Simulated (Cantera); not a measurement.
Source: NASA polynomial tables (part measured, part estimated), evaluated in Cantera. Values are per mole of reaction as written; species without (g) are pure solids or liquids, kept so even where they would boil at 1 bar.

2 HCl(g) + TiCl2 = H2(g) + TiCl4, with ΔH° = -104.0 kJ and ΔS° = -77.8 J/K at 300 K.

### Question
How far is the shortcut ΔG° ≈ ΔH°(300 K) − T·ΔS°(300 K) from the full temperature-dependent value at 350, 375, 400, 425, 450, 475, 500, 525 K?

### Answer
```csv
T (K),shortcut (kJ),full (kJ),difference (kJ),difference in log10 K
350,-76.8,-77.0,0.2,-0.03
375,-74.8,-75.2,0.4,-0.05
400,-72.9,-73.6,0.7,-0.09
425,-70.9,-72.0,1.0,-0.13
450,-69.0,-70.5,1.5,-0.17
475,-67.1,-69.0,1.9,-0.21
500,-65.1,-67.6,2.5,-0.26
525,-63.2,-66.2,3.1,-0.30
```
The shortcut ignores the heat-capacity change of the reaction.
